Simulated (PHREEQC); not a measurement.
PHREEQC input (ion-association model, wateq4f.dat):

```
SOLUTION 1
  temp 35
  units mmol/kgw
  pH 7 charge
  N(5) 4.2
  Cl 480.034
  Al 160
  K 0.034
END
```

Output:

```
Initial solution 1.

-----------------------------Solution composition------------------------------

	Elements           Molality       Moles

	Al                1.600e-01   1.600e-01
	Cl                4.800e-01   4.800e-01
	K                 3.400e-05   3.400e-05
	N(5)              4.200e-03   4.200e-03

----------------------------Description of solution----------------------------

                                       pH  =   2.474      Charge balance
                                       pe  =   4.000
                        Activity of water  =   0.989
                 Ionic strength (mol/kgw)  =   9.636e-01
                       Mass of water (kg)  =   1.000e+00
                 Total alkalinity (eq/kg)  =  -4.200e-03
                       Temperature (°C)  =  35.00
                  Electrical balance (eq)  =   2.952e-13
 Percent error, 100*(Cat-|An|)/(Cat+|An|)  =   0.00
                               Iterations  =  13
                                  Total H  = 1.110173e+02
                                  Total O  = 5.551915e+01

----------------------------Distribution of species----------------------------

                                               Log       Log       Log    mole V
   Species          Molality    Activity  Molality  Activity     Gamma  cm³/mol

   H+              4.529e-03   3.357e-03    -2.344    -2.474    -0.130      0.00
   OH-             1.049e-11   6.050e-12   -10.979   -11.218    -0.239     (0)
   H2O             5.551e+01   9.890e-01     1.744    -0.005     0.000     18.12
Al            1.600e-01
   Al+3            1.597e-01   1.077e-02    -0.797    -1.968    -1.171     (0)
   AlOH+2          3.284e-04   5.958e-05    -3.484    -4.225    -0.741     (0)
   Al(OH)2+        4.795e-07   3.130e-07    -6.319    -6.505    -0.185     (0)
   Al(OH)3         2.162e-11   2.699e-11   -10.665   -10.569     0.096     (0)
   Al(OH)4-        2.844e-14   1.765e-14   -13.546   -13.753    -0.207     (0)
Cl            4.800e-01
   Cl-             4.800e-01   2.864e-01    -0.319    -0.543    -0.224     (0)
H(0)          1.160e-16
   H2              5.802e-17   7.244e-17   -16.236   -16.140     0.096     (0)
K             3.400e-05
   K+              3.400e-05   2.028e-05    -4.469    -4.693    -0.224     (0)
N(5)          4.200e-03
   NO3-            4.200e-03   2.316e-03    -2.377    -2.635    -0.258     (0)
O(0)          0.000e+00
   O2              0.000e+00   0.000e+00   -57.083   -56.987     0.096     (0)

------------------------------Saturation indices-------------------------------

  Phase               SI** log IAP   log K(308 K,   1 atm)

  Al(OH)3(a)       -4.73      5.44   10.17  Al(OH)3
  Boehmite         -2.47      5.44    7.91  AlOOH
  Diaspore         -0.85      5.44    6.29  AlOOH
  Gibbsite         -2.13      5.44    7.57  Al(OH)3
  H2(g)           -12.95    -16.14   -3.19  H2
  H2O(g)           -1.26     -0.00    1.26  H2O
  O2(g)           -54.03    -56.99   -2.96  O2

**For a gas, SI = log10(fugacity). Fugacity = pressure * phi / 1 atm.
  For ideal gases, phi = 1.
```

Precipitation was switched off in this run. The ionic strength is past about 0.7 mol/kgw, beyond the range of this activity model, so the values are rough. Rows of some solids may be left out of the saturation table. The pe isn't typed and stays at its default of 4, so the indices of metals, sulfur and redox gases mean little. Solids whose constants lack an enthalpy keep their 25 °C log K in the table.
